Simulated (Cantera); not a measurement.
Cantera run:

```python
import numpy as np
import cantera as ct

gas_names = """
    O2 H2O
""".split()
cond_names = """
    Cu(L) Cu2O(L)
""".split()


# ... load() reads the species with a 1 bar reference pressure and builds the phases ...
species = {s.name: s for s in load("nasa_gas.yaml", gas_names) + load("nasa_condensed.yaml", cond_names)}
T = 1725
g = {n: (s.thermo.h(T) - T * s.thermo.s(T)) / (ct.gas_constant * T * np.log(10)) for n, s in species.items()}
valid = cond_names  # the entries whose range holds T


def stable(la, lb):
    # potentials (over RT ln 10) of the two non-metals from log10 p(O2) and log10 p(H2O) in bar
    mu = {}
    mu["O"] = (g["O2"] + la) / 2
    mu["H"] = (g["H2O"] + lb - 1 * mu["O"]) / 2
    cost = {}
    for n in valid:
        c = species[n].composition
        cost[n] = (g[n] - sum(c.get(e, 0) * m for e, m in mu.items())) / c["Cu"]
    return min(cost, key=cost.get)


results = []
for lb in [0, -1, -2, -3, -4, -5, -6, -7, -8, -9, -10, -11, -12, -13, -14]:
    row = [stable(la, lb) for la in [-19, -18, -17, -16, -15, -14, -13, -12, -11, -10, -9, -8, -7, -6, -5, -4, -3, -2, -1, 0]]
    results.append(row)
    print(f"{lb:6.1f}  " + " ".join(f"{valid.index(n):x}" for n in row))
print("key: " + ", ".join(f"{i:x} {n}" for i, n in enumerate(valid)))
```

Result:

```
   0.0  0 0 0 0 0 0 0 0 0 0 0 0 0 0 0 0 0 1 1 1
  -1.0  0 0 0 0 0 0 0 0 0 0 0 0 0 0 0 0 0 1 1 1
  -2.0  0 0 0 0 0 0 0 0 0 0 0 0 0 0 0 0 0 1 1 1
  -3.0  0 0 0 0 0 0 0 0 0 0 0 0 0 0 0 0 0 1 1 1
  -4.0  0 0 0 0 0 0 0 0 0 0 0 0 0 0 0 0 0 1 1 1
  -5.0  0 0 0 0 0 0 0 0 0 0 0 0 0 0 0 0 0 1 1 1
  -6.0  0 0 0 0 0 0 0 0 0 0 0 0 0 0 0 0 0 1 1 1
  -7.0  0 0 0 0 0 0 0 0 0 0 0 0 0 0 0 0 0 1 1 1
  -8.0  0 0 0 0 0 0 0 0 0 0 0 0 0 0 0 0 0 1 1 1
  -9.0  0 0 0 0 0 0 0 0 0 0 0 0 0 0 0 0 0 1 1 1
 -10.0  0 0 0 0 0 0 0 0 0 0 0 0 0 0 0 0 0 1 1 1
 -11.0  0 0 0 0 0 0 0 0 0 0 0 0 0 0 0 0 0 1 1 1
 -12.0  0 0 0 0 0 0 0 0 0 0 0 0 0 0 0 0 0 1 1 1
 -13.0  0 0 0 0 0 0 0 0 0 0 0 0 0 0 0 0 0 1 1 1
 -14.0  0 0 0 0 0 0 0 0 0 0 0 0 0 0 0 0 0 1 1 1
key: 0 Cu(L), 1 Cu2O(L)
```

Cantera with NASA thermochemical tables; ideal gases at 1 bar, condensed phases pure. Part of the grid cannot be reached: there another gas would pass 10 bar, or a non-metal would condense.
